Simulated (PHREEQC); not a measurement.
PHREEQC input (ion-association model, wateq4f.dat):

```
SOLUTION 1
  temp 25
  units mmol/kgw
  pH 7 charge
  Cs 0.68
  Si 0.34
  Na 4.08
  C(4) 1.7
END
```

Output:

```
Initial solution 1.

-----------------------------Solution composition------------------------------

	Elements           Molality       Moles

	C(4)              1.700e-03   1.700e-03
	Cs                6.800e-04   6.800e-04
	Na                4.080e-03   4.080e-03
	Si                3.400e-04   3.400e-04

----------------------------Description of solution----------------------------

                                       pH  =  11.057      Charge balance
                                       pe  =   4.000
                        Activity of water  =   1.000
                 Ionic strength (mol/kgw)  =   6.102e-03
                       Mass of water (kg)  =   1.000e+00
                 Total alkalinity (eq/kg)  =   4.760e-03
                       Total CO2 (mol/kg)  =   1.700e-03
                       Temperature (°C)  =  25.00
                  Electrical balance (eq)  =  -3.590e-14
 Percent error, 100*(Cat-|An|)/(Cat+|An|)  =  -0.00
                               Iterations  =   8
                                  Total H  = 1.110149e+02
                                  Total O  = 5.551392e+01

----------------------------Distribution of species----------------------------

                                               Log       Log       Log    mole V
   Species          Molality    Activity  Molality  Activity     Gamma  cm³/mol

   OH-             1.242e-03   1.142e-03    -2.906    -2.942    -0.037     (0)
   H+              9.442e-12   8.764e-12   -11.025   -11.057    -0.032      0.00
   H2O             5.551e+01   9.999e-01     1.744    -0.000     0.000     18.07
C(4)          1.700e-03
   CO3-2           1.416e-03   1.026e-03    -2.849    -2.989    -0.140     (0)
   HCO3-           2.077e-04   1.916e-04    -3.683    -3.717    -0.035     (0)
   NaCO3-          7.633e-05   7.042e-05    -4.117    -4.152    -0.035     (0)
   NaHCO3          3.969e-07   3.974e-07    -6.401    -6.401     0.001     (0)
   CO2             3.772e-09   3.777e-09    -8.423    -8.423     0.001     (0)
Cs            6.800e-04
   Cs+             6.800e-04   6.259e-04    -3.167    -3.204    -0.036     (0)
H(0)          1.086e-33
   H2              5.430e-34   5.437e-34   -33.265   -33.265     0.001     (0)
Na            4.080e-03
   Na+             4.003e-03   3.688e-03    -2.398    -2.433    -0.036     (0)
   NaCO3-          7.633e-05   7.042e-05    -4.117    -4.152    -0.035     (0)
   NaHCO3          3.969e-07   3.974e-07    -6.401    -6.401     0.001     (0)
O(0)          2.815e-26
   O2              1.408e-26   1.410e-26   -25.852   -25.851     0.001     (0)
Si            3.400e-04
   H3SiO4-         3.194e-04   2.939e-04    -3.496    -3.532    -0.036     (0)
   H4SiO4          1.744e-05   1.747e-05    -4.758    -4.758     0.001     (0)
   H2SiO4-2        3.149e-06   2.281e-06    -5.502    -5.642    -0.140     (0)

------------------------------Saturation indices-------------------------------

  Phase               SI** log IAP   log K(298 K,   1 atm)

  Chalcedony       -1.21     -4.76   -3.55  SiO2
  CO2(g)           -6.95     -8.42   -1.47  CO2
  Cristobalite     -1.17     -4.76   -3.59  SiO2
  H2(g)           -30.11    -33.26   -3.15  H2
  H2O(g)           -1.51     -0.00    1.51  H2O
  Nahcolite        -5.60     -6.15   -0.55  NaHCO3
  Natron           -6.55     -7.86   -1.31  Na2CO3:10H2O
  O2(g)           -22.96    -25.85   -2.89  O2
  Quartz           -0.78     -4.76   -3.98  SiO2
  Silicagel        -1.74     -4.76   -3.02  SiO2
  SiO2(a)          -2.05     -4.76   -2.71  SiO2
  Thermonatrite    -7.98     -7.86    0.12  Na2CO3:H2O
  Trona           -13.21    -14.01   -0.80  NaHCO3:Na2CO3:2H2O

**For a gas, SI = log10(fugacity). Fugacity = pressure * phi / 1 atm.
  For ideal gases, phi = 1.
```

This is a speciation only: nothing precipitates in the calculation. Species that the database lacks are ignored. Rows of some solids may be left out of the saturation table. The pe isn't typed and stays at its default of 4, so the indices of metals, sulfur and redox gases mean little.
